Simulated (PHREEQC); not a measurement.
Part of a PHREEQC output (ion-association model, wateq4f.dat) (species under 1e-09 mol/kgw left out):

```
Initial solution 1.

-----------------------------Solution composition------------------------------

	Elements           Molality       Moles

	B                 2.000e-03   2.000e-03
	Cl                3.700e-02   3.700e-02
	F                 1.455e-01   1.455e-01
	N(-3)             6.800e-02   6.800e-02
	Si                2.500e-04   2.500e-04

----------------------------Description of solution----------------------------

                                       pH  =   2.757      Charge balance
                                       pe  =   4.000
                        Activity of water  =   0.996
                 Ionic strength (mol/kgw)  =   7.036e-02
                       Mass of water (kg)  =   1.000e+00
                 Total alkalinity (eq/kg)  =  -1.145e-01
                       Temperature (°C)  =  60.00
                  Electrical balance (eq)  =  -6.615e-13
 Percent error, 100*(Cat-|An|)/(Cat+|An|)  =  -0.00
                               Iterations  =  15
                                  Total H  = 1.113920e+02
                                  Total O  = 5.550624e+01

----------------------------Distribution of species----------------------------

                                               Log       Log       Log    mole V
   Species          Molality    Activity  Molality  Activity     Gamma  cm³/mol

   H+              2.108e-03   1.751e-03    -2.676    -2.757    -0.081      0.00
   H2O             5.551e+01   9.961e-01     1.744    -0.002     0.000     18.32
B             2.000e-03
   BF4-            1.982e-03   1.509e-03    -2.703    -2.821    -0.119     (0)
   BF3OH-          1.685e-05   1.283e-05    -4.773    -4.892    -0.119     (0)
   BF2(OH)2-       9.058e-07   6.895e-07    -6.043    -6.161    -0.119     (0)
   H3BO3           2.317e-08   2.355e-08    -7.635    -7.628     0.007     (0)
Cl            3.700e-02
   Cl-             3.700e-02   2.876e-02    -1.432    -1.541    -0.109     (0)
F             1.455e-01
   HF              8.652e-02   8.793e-02    -1.063    -1.056     0.007     (0)
   F-              2.208e-02   1.712e-02    -1.656    -1.767    -0.110     (0)
   HF2-            8.531e-03   6.615e-03    -2.069    -2.179    -0.110     (0)
   H2F2            5.181e-03   5.266e-03    -2.286    -2.279     0.007     (0)
   BF4-            1.982e-03   1.509e-03    -2.703    -2.821    -0.119     (0)
   SiF6-2          2.500e-04   9.925e-05    -3.602    -4.003    -0.401     (0)
   BF3OH-          1.685e-05   1.283e-05    -4.773    -4.892    -0.119     (0)
   BF2(OH)2-       9.058e-07   6.895e-07    -6.043    -6.161    -0.119     (0)
N(-3)         6.800e-02
   NH4+            6.800e-02   5.365e-02    -1.167    -1.270    -0.103     (0)
   NH3             1.579e-07   1.579e-07    -6.802    -6.802     0.000     (0)
Si            2.500e-04
   SiF6-2          2.500e-04   9.925e-05    -3.602    -4.003    -0.401     (0)

------------------------------Saturation indices-------------------------------

  Phase               SI** log IAP   log K(333 K,   1 atm)

  Chalcedony       -8.12    -11.31   -3.19  SiO2
  Cristobalite     -8.14    -11.31   -3.16  SiO2
  H2(g)           -13.51    -16.80   -3.29  H2
  H2O(g)           -0.70     -0.00    0.70  H2O
  NH3(g)           -7.94     -6.80    1.14  NH3
  O2(g)           -45.61    -48.68   -3.06  O2
  Quartz           -7.79    -11.31   -3.52  SiO2
  Silicagel        -8.63    -11.31   -2.68  SiO2
  SiO2(a)          -8.85    -11.31   -2.45  SiO2

**For a gas, SI = log10(fugacity). Fugacity = pressure * phi / 1 atm.
  For ideal gases, phi = 1.
```

Problem. What share of the F does its main species hold, and what mean charge does dissolved F carry?

Solution. HF holds 59 % of the F; over all its species the charge per F is -0.23.

No solid was allowed to form. wateq4f.dat counts part of the HF as a dimer, H2F2, which phreeqc.dat doesn't know; its constant is uncertain. Constants without temperature data keep their 25 °C values here. SiF6-2 is the database's only silicon fluoride. Real BF4- forms and hydrolyses slowly; the run takes it at equilibrium. Rows of some solids may be left out of the saturation table. The pe isn't typed and stays at its default of 4, so the indices of metals, sulfur and redox gases mean little. Solids whose constants lack an enthalpy keep their 25 °C log K in the table.
